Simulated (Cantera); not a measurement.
A perfectly stirred reactor is fed with 13.6 % CH4, 18.1 % O2, 68.3 % N2, equivalence ratio 1.5, at 10.9 atm; it is adiabatic with a 350 K inlet, and is followed from long to short residence time, starting on the burning branch (τ in s: 0.12, 0.057, 0.028, 0.014, 0.0069, 0.0034, 0.0017, 0.00085, 0.00042, 0.00021, 0.0001, 5.1e-05).

Cantera simulation using GRI-Mech 3.0 (53 species, 325 reactions); the numbers are that mechanism's predictions, not measurements.

Q: Predict: blow-out, bracketed by the residence times tried; x(CH4) at τ = 0.120 s; x(O2) at τ = 0.120 s; x(H2) at τ = 0.120 s; x(H2O2) at τ = 0.120 s; x(CH2CO) at τ = 0.120 s; x(CH4) at τ = 1.70 ms; x(O2) at τ = 1.70 ms; x(H2) at τ = 1.70 ms; x(H2O2) at τ = 1.70 ms; x(CH2CO) at τ = 1.70 ms.

A: 
| Item | Value |
|---|---|
| blow-out, bracketed by the residence times tried | burning at 0.420 ms, out at 0.210 ms |
| x(CH4) at τ = 0.120 s | 0.00195 |
| x(O2) at τ = 0.120 s | 8.00e-5 |
| x(H2) at τ = 0.120 s | 0.0762 |
| x(H2O2) at τ = 0.120 s | 3.96e-9 |
| x(CH2CO) at τ = 0.120 s | 1.83e-6 |
| x(CH4) at τ = 1.70 ms | 0.00970 |
| x(O2) at τ = 1.70 ms | 0.00358 |
| x(H2) at τ = 1.70 ms | 0.0495 |
| x(H2O2) at τ = 1.70 ms | 2.15e-7 |
| x(CH2CO) at τ = 1.70 ms | 7.06e-5 |
